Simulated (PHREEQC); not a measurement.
# Alkaline etch or developer

Consider water at 25 °C with 0.0028 mol NaOH, 6.9e-05 mol H4SiO4 and 9.2e-05 mol K3PO4 per kg of water. Closed to the air; pH follows from the charge balance.

The numbers come from PHREEQC with the ion-association model, wateq4f.dat.

Task: Give the saturation index SI = log(IAP/K) of SiO2(a) (SiO2), Quartz (SiO2), Chalcedony (SiO2), before anything precipitates. Which could form?

Result: SiO2(a) -3.09; Quartz -1.82; Chalcedony -2.25. All of them are undersaturated. (pH 11.42.)

H3PO4, which wateq4f.dat lacks, is added to it with the constant of phreeqc.dat.
